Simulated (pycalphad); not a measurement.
CALPHAD calculation (pycalphad, COST 507 light-alloy database (1999)), 1 atm. The data set is of 1999 and partly superseded. Phase fractions are per mole of atoms. Kinetics are ignored, which matters at the lower temperatures.

Task: Give the equilibrium state of Si-6.954Mn (wt.%) at 510 K.

Result: 
```
T = 510.00 K, P = 101325 Pa, N = 1 mol of atoms
G = -13451 J/mol, H = 2661 J/mol, S = 31.59 J/(mol K)  (SER reference)
chemical potentials (J/mol): Si -10918, Mn -79738
phase             fraction      x(Si)      x(Mn)
DIAMOND_A4          0.8996     1.0000       none
MN11SI19            0.1004     0.6333     0.3667
```

Task: Give the equilibrium state of Si-6.954Mn (wt.%) at 1590 K.

Result: 
```
T = 1590.00 K, P = 101325 Pa, N = 1 mol of atoms
G = -66489 J/mol, H = 40504 J/mol, S = 67.29 J/(mol K)  (SER reference)
chemical potentials (J/mol): Si -62299, Mn -176156
phase             fraction      x(Si)      x(Mn)
DIAMOND_A4          0.7817     1.0000       none
LIQUID              0.2183     0.8314     0.1686
```

Database names, with the compositions (at.%) that they take in these runs: MN11SI19: Si 63 Mn 37. DIAMOND_A4 is diamond (Si). An entry "none" or "no" means that the model of the phase leaves that element out.
